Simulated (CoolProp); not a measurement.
A simple Rankine cycle with R1234ze(E): condensing at 315.15 K, boiler at 2.9 MPa, turbine inlet 376.1 K, turbine efficiency 0.7, pump efficiency 0.8, no recuperator. Each further row changes one setting.

Values from CoolProp's reference Helmholtz-energy equation of state, Thol 2016.

| case | thermal efficiency (%) | net work (kJ/kg) | heat in (kJ/kg) | turbine exit temperature (K) | volume ratio over the turbine |
|---|---|---|---|---|---|
| as stated | 7.7 | 13.8 | 178 | 326.0 | 4.55 |
| turbine inlet 396.1 K | 8.0 | 16.8 | 210 | 353.4 | 4.07 |
| condensing temperature 307.15 K | 8.8 | 16.6 | 190 | 320.1 | 5.74 |
| boiler pressure 2.03 MPa | 6.2 | 12.3 | 199 | 347.1 | 2.72 |
| turbine efficiency 0.6 | 6.4 | 11.5 | 178 | 328.2 | 4.60 |
